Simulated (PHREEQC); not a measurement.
PHREEQC input (ion-association model, phreeqc.dat):

```
SOLUTION 1
  temp 25
  pressure 100
  units mmol/kgw
  pH 7 charge
  F 71.2
  N(-3) 29.4
  Si 6.2
  B 0.055
END
```

Output (species under 1e-12 mol/kgw left out):

```
Initial solution 1.

-----------------------------Solution composition------------------------------

	Elements           Molality       Moles

	B                 5.500e-05   5.500e-05
	F                 7.120e-02   7.120e-02
	N(-3)             2.940e-02   2.940e-02
	Si                6.200e-03   6.200e-03

----------------------------Description of solution----------------------------

                                       pH  =   3.120      Charge balance
                                       pe  =   4.000
    Specific Conductance (µS/cm,  25°C)  = 3030
                        Density (g/cm³)  =   1.00256
                               Volume (L)  =   0.99952
                        Activity of water  =   0.999
                 Ionic strength (mol/kgw)  =   3.648e-02
                       Mass of water (kg)  =   1.000e+00
                 Total alkalinity (eq/kg)  =  -4.180e-02
                       Temperature (°C)  =  25.00
                           Pressure (atm)  = 100.00
                  Electrical balance (eq)  =   2.776e-17
 Percent error, 100*(Cat-|An|)/(Cat+|An|)  =   0.00
                               Iterations  =  14
                                  Total H  = 1.111469e+02
                                  Total O  = 5.550622e+01

----------------------------Distribution of species----------------------------

                                               Log       Log       Log    mole V
   Species          Molality    Activity  Molality  Activity     Gamma  cm³/mol

   H+              8.756e-04   7.592e-04    -3.058    -3.120    -0.062      0.00
   OH-             1.745e-11   1.453e-11   -10.758   -10.838    -0.079     -3.56
   H2O             5.551e+01   9.988e-01     1.744    -0.001     0.000     17.99
B             5.500e-05
   BF4-            5.354e-05   4.496e-05    -4.271    -4.347    -0.076     (0)
   BF3OH-          1.327e-06   1.114e-06    -5.877    -5.953    -0.076     (0)
   BF2(OH)2-       1.222e-07   1.026e-07    -6.913    -6.989    -0.076     (0)
   H3BO3           1.469e-08   1.481e-08    -7.833    -7.829     0.004     38.96
   BF(OH)3-        1.152e-10   9.674e-11    -9.939   -10.014    -0.076     (0)
F             7.120e-02
   F-              1.689e-02   1.406e-02    -1.772    -1.852    -0.079     -0.90
   HF              1.503e-02   1.515e-02    -1.823    -1.819     0.004     12.70
   SiF6-2          6.200e-03   3.142e-03    -2.208    -2.503    -0.295     42.82
   HF2-            9.334e-04   7.839e-04    -3.030    -3.106    -0.076     22.24
   BF4-            5.354e-05   4.496e-05    -4.271    -4.347    -0.076     (0)
   BF3OH-          1.327e-06   1.114e-06    -5.877    -5.953    -0.076     (0)
   BF2(OH)2-       1.222e-07   1.026e-07    -6.913    -6.989    -0.076     (0)
   BF(OH)3-        1.152e-10   9.674e-11    -9.939   -10.014    -0.076     (0)
N(-3)         2.940e-02
   NH4+            2.940e-02   2.424e-02    -1.532    -1.615    -0.084     18.26
   NH3             1.759e-08   1.774e-08    -7.755    -7.751     0.004     24.58
Si            6.200e-03
   SiF6-2          6.200e-03   3.142e-03    -2.208    -2.503    -0.295     42.82
   H4SiO4          1.050e-09   1.059e-09    -8.979    -8.975     0.004     52.21

------------------------------Saturation indices-------------------------------

  Phase               SI** log IAP   log K(298 K, 100 atm)

  Chalcedony       -5.43     -8.97   -3.54  SiO2
  H2(g)           -14.29    -17.44   -3.15  H2
  H2O(g)           -1.47     -0.00    1.47  H2O
  NH3(g)           -9.50     -7.75    1.75  NH3
  O2(g)           -54.65    -57.59   -2.95  O2
  Quartz           -5.01     -8.97   -3.97  SiO2
  SiO2(a)          -6.23     -8.97   -2.74  SiO2

**For a gas, SI = log10(fugacity). Fugacity = pressure * phi / 1 atm.
  For ideal gases, phi = 1.
```

Precipitation was switched off in this run. Complexes and solids missing from the database can't appear. Under pressure, the constants of complexes without a molar volume in the database are unreliable. SiF6-2 is the database's only silicon fluoride. Real BF4- forms and hydrolyses slowly; the run takes it at equilibrium. Rows of some solids may be left out of the saturation table. The pe isn't typed and stays at its default of 4, so the indices of metals, sulfur and redox gases mean little. The printed conductance leaves out ions that have no diffusion coefficient in the database. Solids without a molar volume get a wrong pressure term in the table.
